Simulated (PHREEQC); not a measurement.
PHREEQC input (ion-association model, phreeqc.dat):

```
SOLUTION 1
  temp 54
  units mol/kgw
  pH 7 charge
  P 0.12
END
```

Output:

```
Initial solution 1.

-----------------------------Solution composition------------------------------

	Elements           Molality       Moles

	P                 1.200e-01   1.200e-01

----------------------------Description of solution----------------------------

                                       pH  =   1.658      Charge balance
                                       pe  =   4.000
    Specific Conductance (µS/cm,  54°C)  = 14906
                        Density (g/cm³)  =   0.99246
                               Volume (L)  =   1.01945
                        Activity of water  =   0.998
                 Ionic strength (mol/kgw)  =   2.510e-02
                       Mass of water (kg)  =   1.000e+00
                 Total alkalinity (eq/kg)  =  -1.200e-01
                       Temperature (°C)  =  54.00
                  Electrical balance (eq)  =  -2.759e-11
 Percent error, 100*(Cat-|An|)/(Cat+|An|)  =  -0.00
                               Iterations  =  11
                                  Total H  = 1.113724e+02
                                  Total O  = 5.598622e+01

----------------------------Distribution of species----------------------------

                                               Log       Log       Log    mole V
   Species          Molality    Activity  Molality  Activity     Gamma  cm³/mol

   H+              2.510e-02   2.197e-02    -1.600    -1.658    -0.058      0.00
   OH-             3.707e-12   3.140e-12   -11.431   -11.503    -0.072     -3.66
   H2O             5.551e+01   9.975e-01     1.744    -0.001     0.000     18.27
H(0)          5.221e-15
   H2              2.610e-15   2.626e-15   -14.583   -14.581     0.003     28.59
O(0)          0.000e+00
   O2              0.000e+00   0.000e+00   -54.694   -54.691     0.003     32.11
P             1.200e-01
   H3PO4           9.490e-02   9.545e-02    -1.023    -1.020     0.003     48.52
   H2PO4-          2.510e-02   2.154e-02    -1.600    -1.667    -0.066     32.58
   HPO4-2          1.315e-07   7.059e-08    -6.881    -7.151    -0.270      5.78
   PO4-3           1.059e-17   2.457e-18   -16.975   -17.610    -0.634    -25.20

------------------------------Saturation indices-------------------------------

  Phase               SI** log IAP   log K(327 K,   1 atm)

  H2(g)           -11.44    -14.58   -3.14  H2
  H2O(g)           -0.83     -0.00    0.83  H2O
  O2(g)           -51.65    -54.69   -3.05  O2

**For a gas, SI = log10(fugacity). Fugacity = pressure * phi / 1 atm.
  For ideal gases, phi = 1.
```

No solid was allowed to form. Constants without temperature data keep their 25 °C values here. Rows of some solids may be left out of the saturation table. The pe isn't typed and stays at its default of 4, so the indices of metals, sulfur and redox gases mean little. Solids whose constants lack an enthalpy keep their 25 °C log K in the table.
